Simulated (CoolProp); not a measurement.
A single-stage vapour-compression cycle with isopentane: evaporating at 318.15 K (dew point), condensing at 367.15 K (bubble point), superheat 0 K, subcooling 5 K, compressor efficiency 0.65, no pressure losses. Each further row changes one setting.

Values from CoolProp's reference Helmholtz-energy equation of state, Lemmon 2006. It is a short technical equation, of lower accuracy than the large ones.

```tsv
case	cooling COP	pressure ratio	discharge temperature (K)	refrigerating effect (kJ/kg)	volumetric capacity (kJ/m³)
as stated	3.33	3.58	367.2	219	1130
evaporating temperature 323.15 K	3.88	3.08	367.2	226	1350
condensing temperature 362.15 K	3.85	3.20	362.2	232	1200
subcooling 10 K	3.53	3.58	367.2	232	1200
superheat 10 K	3.41	3.58	372.3	237	1180
compressor efficiency 0.55	2.82	3.58	367.6	219	1130
```

The compression ends wet for: as stated; evaporating temperature 323.15 K; condensing temperature 362.15 K; subcooling 10 K.
